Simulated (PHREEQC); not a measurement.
Part of a PHREEQC output (ion-association model, wateq4f.dat) (species under 1e-09 mol/kgw left out):

```
Initial solution 1.

-----------------------------Solution composition------------------------------

	Elements           Molality       Moles

	F                 4.867e-02   4.867e-02
	N(-3)             6.700e-04   6.700e-04
	S(6)              8.200e-02   8.200e-02

----------------------------Description of solution----------------------------

                                       pH  =   1.083      Charge balance
                                       pe  =   4.000
                        Activity of water  =   0.996
                 Ionic strength (mol/kgw)  =   1.204e-01
                       Mass of water (kg)  =   1.000e+00
                 Total alkalinity (eq/kg)  =  -2.120e-01
                       Temperature (°C)  =  20.00
                  Electrical balance (eq)  =  -3.478e-12
 Percent error, 100*(Cat-|An|)/(Cat+|An|)  =  -0.00
                               Iterations  =   9
                                  Total H  = 1.112271e+02
                                  Total O  = 5.583422e+01

----------------------------Distribution of species----------------------------

                                               Log       Log       Log    mole V
   Species          Molality    Activity  Molality  Activity     Gamma  cm³/mol

   H+              1.009e-01   8.260e-02    -0.996    -1.083    -0.087      0.00
   H2O             5.551e+01   9.961e-01     1.744    -0.002     0.000     18.05
F             4.867e-02
   HF              3.855e-02   3.963e-02    -1.414    -1.402     0.012     (0)
   H2F2            4.758e-03   4.892e-03    -2.323    -2.311     0.012     (0)
   F-              4.670e-04   3.498e-04    -3.331    -3.456    -0.126     (0)
   HF2-            6.810e-05   5.101e-05    -4.167    -4.292    -0.126     (0)
N(-3)         6.700e-04
   NH4+            6.169e-04   4.767e-04    -3.210    -3.322    -0.112     (0)
   NH4SO4-         5.309e-05   4.104e-05    -4.275    -4.387    -0.112     (0)
S(6)          8.200e-02
   HSO4-           6.301e-02   4.823e-02    -1.201    -1.317    -0.116     (0)
   SO4-2           1.894e-02   6.683e-03    -1.723    -2.175    -0.452     (0)
   NH4SO4-         5.309e-05   4.104e-05    -4.275    -4.387    -0.112     (0)

------------------------------Saturation indices-------------------------------

  Phase               SI** log IAP   log K(293 K,   1 atm)

  H2(g)           -10.17    -13.29   -3.13  H2
  H2O(g)           -1.64     -0.00    1.64  H2O
  NH3(g)          -13.51    -11.64    1.87  NH3
  O2(g)           -64.58    -67.44   -2.85  O2

**For a gas, SI = log10(fugacity). Fugacity = pressure * phi / 1 atm.
  For ideal gases, phi = 1.
```

Task: What share of the S does its main species hold, and what mean charge does dissolved S carry?

Result: HSO4- holds 77 % of the S; over all its species the charge per S is -1.23.

Precipitation was switched off in this run. Species that the database lacks are ignored. wateq4f.dat counts part of the HF as a dimer, H2F2, which phreeqc.dat doesn't know; its constant is uncertain. Rows of some solids may be left out of the saturation table. The pe isn't typed and stays at its default of 4, so the indices of metals, sulfur and redox gases mean little.
